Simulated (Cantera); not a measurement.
Input (Python, Cantera) and output of one run.

```python
import numpy as np
import cantera as ct

gas_names = """
    C CF CF2 CF3 CF4 CH CHF3 CH2 CH2F2 CH3 CH3F CH4 C2 C2F2 C2F4 C2H C2HF C2H2,acetylene C2H2,vinylidene
    C2H3,vinyl C2H4 C2H5 C2H6 C3 C3H3,propargyl C3H4,allene C3H4,propyne C3H4,cyclo- C3H5,allyl
    C3H6,propylene C3H6,cyclo- C3H7,n-propyl C3H7,i-propyl C3H8 C4 C4H2 C4H4,1,3-cyclo- C4H6,butadiene
    C4H6,2-butyne C4H6,cyclo- C4H8,1-butene C4H8,cis2-buten C4H8,tr2-butene C4H8,isobutene C4H8,cyclo-
    C4H9,n-butyl C4H9,i-butyl C4H9,s-butyl C4H9,t-butyl C4H10,isobutane C4H10,n-butane C5 C5H6,1,3cyclo-
    C5H8,cyclo- C5H10,1-pentene C5H10,cyclo- C5H11,pentyl C5H11,t-pentyl C5H12,n-pentane C5H12,i-pentane
    CH3C(CH3)2CH3 C6H2 C6H5,phenyl C6H6 C6H10,cyclo- C6H12,1-hexene C6H12,cyclo- C6H13,n-hexyl
    C7H7,benzyl C7H8 C7H14,1-heptene C7H15,n-heptyl C7H16,n-heptane C8H8,styrene C8H10,ethylbenz
    C8H16,1-octene C8H17,n-octyl C8H18,isooctane C8H18,n-octane C9H19,n-nonyl C10H8,naphthale
    C10H21,n-decyl C12H9,o-bipheny C12H10,bipheny F F2 H HF H2 H2F2 H3F3 H4F4 H5F5 H6F6 H7F7 Si SiC SiC2
    SiC4H12 SiF SiF2 SiF3 SiF4 SiH SiHF3 SiH2 SiH2F2 SiH3 SiH3F SiH4 Si2 Si2C Si3
""".split()
cond_names = """
    C(gr) C6H6(L) C7H8(L) C8H18(L),n-octa Si(cr) Si(L) SiC(b)
""".split()


def load(file, names, dense=False):
    # The tables refer to 1 bar. Condensed volumes are neglected.
    table = {s.name: s for s in ct.Species.list_from_file(file)}
    out = []
    for n in names:
        d = dict(table[n].input_data)
        d["thermo"] = dict(d["thermo"], **{"reference-pressure": 1e5})
        if dense:
            d["equation-of-state"] = {"model": "constant-volume", "density": "1e6 g/cm^3"}
        out.append(ct.Species.from_dict(d))
    return out


gas = ct.Solution(thermo="ideal-gas", species=load("nasa_gas.yaml", gas_names))
cond = {s.name: ct.Solution(thermo="fixed-stoichiometry", species=[s], name=s.name)
        for s in load("nasa_condensed.yaml", cond_names, dense=True)}
atoms = {
    'SiF4': {'Si': 1, 'F': 4},
    'CH4': {'C': 1, 'H': 4},
    'H2': {'H': 2},
}
top_T = {'C(gr)': 4500, 'SiC(b)': 3050}  # K; cautious upper limits of use, not melting points


def equilibrate(T, P, feed):
    n = {}
    for name, mol in feed.items():
        for a, k in atoms[name].items():
            n[a] = n.get(a, 0.0) + k * mol
    gas.TPX = T, P, n
    mass = sum(n.values()) * gas.mean_molecular_weight
    gas.equilibrate("TP")
    valid = [c for c in cond.values() if c.min_temp <= T <= top_T.get(c.name, c.max_temp)]
    mix = ct.Mixture([(gas, mass / gas.mean_molecular_weight)] + [(c, 0.0) for c in valid])
    mix.T, mix.P = T, P
    mix.equilibrate("TP", solver="vcs", rtol=1e-11, max_steps=5000)
    return mix


results = []
P = 1200  # Pa
for T in [1023, 1173, 1323, 1473, 1623, 1773, 1923, 2073, 2223, 2373, 2523, 2673]:
    for m in [22, 41, 77, 150, 270, 510, 960]:
        feed = {'SiF4': 1, 'CH4': 0.21, 'H2': m}  # mol
        mix = equilibrate(T, P, feed)
        results.append((T, P, feed, dict(zip(mix.species_names, mix.species_moles))))

for T, P, feed, n in results:
    print(f"{T:7g} {feed['H2']:10.4g}  " + (" + ".join(c for c in cond_names if n.get(c, 0) > 1e-12) or "gas only"))
```

It prints:

```
   1023         22  C(gr)
   1023         41  C(gr)
   1023         77  C(gr) + SiC(b)
   1023        150  C(gr) + SiC(b)
   1023        270  SiC(b)
   1023        510  SiC(b)
   1023        960  SiC(b)
   1173         22  C(gr) + SiC(b)
   1173         41  C(gr) + SiC(b)
   1173         77  C(gr) + SiC(b)
   1173        150  C(gr) + SiC(b)
   1173        270  C(gr) + SiC(b)
   1173        510  C(gr) + SiC(b)
   1173        960  SiC(b)
   1323         22  C(gr) + SiC(b)
   1323         41  C(gr) + SiC(b)
   1323         77  C(gr) + SiC(b)
   1323        150  C(gr) + SiC(b)
   1323        270  C(gr) + SiC(b)
   1323        510  SiC(b)
   1323        960  SiC(b)
   1473         22  C(gr) + SiC(b)
   1473         41  C(gr) + SiC(b)
   1473         77  C(gr) + SiC(b)
   1473        150  SiC(b)
   1473        270  SiC(b)
   1473        510  SiC(b)
   1473        960  SiC(b)
   1623         22  C(gr) + SiC(b)
   1623         41  C(gr) + SiC(b)
   1623         77  SiC(b)
   1623        150  SiC(b)
   1623        270  SiC(b)
   1623        510  SiC(b)
   1623        960  SiC(b)
   1773         22  C(gr) + SiC(b)
   1773         41  SiC(b)
   1773         77  SiC(b)
   1773        150  SiC(b)
   1773        270  SiC(b)
   1773        510  SiC(b)
   1773        960  SiC(b)
   1923         22  C(gr) + SiC(b)
   1923         41  SiC(b)
   1923         77  SiC(b)
   1923        150  SiC(b)
   1923        270  SiC(b)
   1923        510  SiC(b)
   1923        960  SiC(b)
   2073         22  C(gr) + SiC(b)
   2073         41  SiC(b)
   2073         77  SiC(b)
   2073        150  SiC(b)
   2073        270  SiC(b)
   2073        510  gas only
   2073        960  gas only
   2223         22  C(gr)
   2223         41  gas only
   2223         77  gas only
   2223        150  gas only
   2223        270  gas only
   2223        510  gas only
   2223        960  gas only
   2373         22  gas only
   2373         41  gas only
   2373         77  gas only
   2373        150  gas only
   2373        270  gas only
   2373        510  gas only
   2373        960  gas only
   2523         22  gas only
   2523         41  gas only
   2523         77  gas only
   2523        150  gas only
   2523        270  gas only
   2523        510  gas only
   2523        960  gas only
   2673         22  gas only
   2673         41  gas only
   2673         77  gas only
   2673        150  gas only
   2673        270  gas only
   2673        510  gas only
   2673        960  gas only
```

These are equilibrium values from Cantera (NASA tables, ideal gas, pure condensed phases), not measurements of a reactor. The tables' values for SiF2, SiF3 are old estimates.
